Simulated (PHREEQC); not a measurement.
## Metal-bearing waste water

Dissolve 0.032 mol FeCl3, 0.0025 mol CuCl2 and 6.8e-05 mol HCl per kg of water at 85 °C. Closed to the air; pH follows from the charge balance.

All values are PHREEQC results (ion-association model, wateq4f.dat), not measurements.

**Question.** Give the saturation index SI = log(IAP/K) of Goethite (FeOOH), Tenorite (CuO), Hematite (Fe2O3), before anything precipitates. Which could form?

**Answer.** Goethite +4.80; Tenorite -5.47; Hematite +11.85. Supersaturated: Goethite, Hematite. (pH 1.83.)

At this temperature some constants are extrapolated from 25 °C, and those without enthalpy data are left unchanged.
